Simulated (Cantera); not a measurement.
Equilibrium for fluorocarbon and chlorocarbon gases: CF₄

A closed system holds: 1 mol CF₄, equilibrated at 1625 K.

Cantera equilibrium calculation (NASA polynomials, part measured and part estimated; ideal gas, pure solids and liquids). Candidate condensed phases: C; 13 gas species. Gases not in the tables: C₂F₆ and larger saturated fluorocarbons. The numbers say what is thermodynamically allowed, not how fast it happens.

From 1.00 Pa to 1.00 bar nothing is condensed. The main C-bearing gas is CF₄ throughout.

```csv
P (Pa),x CF₄,x F,x CF₂,x CF₃,x CF,x C₂F₄,x C₂F₂
1,0.859,0.0931,0.0457,0.00163,1.85e-5,4.71e-8,8.60e-9
3.60,0.938,0.0410,0.0199,0.00112,5.08e-6,3.21e-8,2.34e-9
13,0.973,0.0177,0.00848,0.000746,1.39e-6,2.10e-8,6.29e-10
46,0.988,0.00772,0.00361,0.000491,3.83e-7,1.35e-8,1.70e-10
170,0.995,0.00328,0.00148,0.000315,1.00e-7,8.39e-9,4.28e-11
600,0.998,0.00144,0.000618,0.000204,2.69e-8,5.15e-9,1.10e-11
2200,0.999,0.000622,0.000246,0.000129,6.78e-9,3.01e-9,2.55e-12
7700,1.000,0.000280,9.92e-5,8.17e-5,1.73e-9,1.70e-9,<1e-12
28000,1.000,0.000125,3.75e-5,5.03e-5,4.02e-10,8.86e-10,<1e-12
100000,1.000,5.79e-5,1.37e-5,3.04e-5,8.92e-11,4.25e-10,<1e-12
```
x: gas mole fraction; nothing condenses.
